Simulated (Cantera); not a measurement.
A perfectly stirred reactor is fed with C₂H₆ : O₂ : N₂ = 0.008 : 0.041 : 1 (molar parts), equivalence ratio 0.68, at 1900000 Pa; it is held at 1475 K, and followed from long to short residence time.

Cantera simulation using GRI-Mech 3.0 (53 species, 325 reactions); the numbers are that mechanism's predictions, not measurements. The pressure lies above the range GRI-Mech 3.0 was tuned for (to about 10 atm). The temperature is held fixed by assumption; the heat of reaction is taken as removed at once.

One state of this run: x C₂H₆ = 1.35e-6; x O₂ = 0.0124; x CH₂O = 2.72e-7; x C₂H₄ = 4.91e-6; x O = 1.59e-6. x: mole fraction; the columns are a selection and need not sum to one.

### Question
Which value of τ (s) does it belong to?
A. 0.33
B. 0.22
C. 0.016
D. 0.090

### Answer
D, 0.090
